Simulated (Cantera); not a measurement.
An adiabatic, constant-volume homogeneous reactor starts with 2.52 % C2H4, 20.5 % O2, 77.0 % N2, equivalence ratio 0.37, at 1598 K and 50000 Pa.

Model: GRI-Mech 3.0 (53 species, 325 reactions), integrated in Cantera. GRI-Mech 3.0 was tuned for natural gas; its chemistry of ethylene as a main component is partial and can be far from experiment.

Problem. Predict: time of steepest temperature rise; temperature at 0.700 s; equilibrium temperature; x(O2) at 0.700 s; x(HO2) at 0.700 s; x(H) at 0.700 s.

Solution. 
```json
{
  "time_of_steepest_temperature_rise": "61.4 µs",
  "temperature at 0.700 s": "2504 K",
  "equilibrium_temperature": "2504 K",
  "x(O2) at 0.700 s": "0.118 (gas-phase equilibrium 0.118)",
  "x(HO2) at 0.700 s": "5.86e-6 (gas-phase equilibrium 5.86e-6)",
  "x(H) at 0.700 s": "0.000860 (gas-phase equilibrium 0.000860)"
}
```
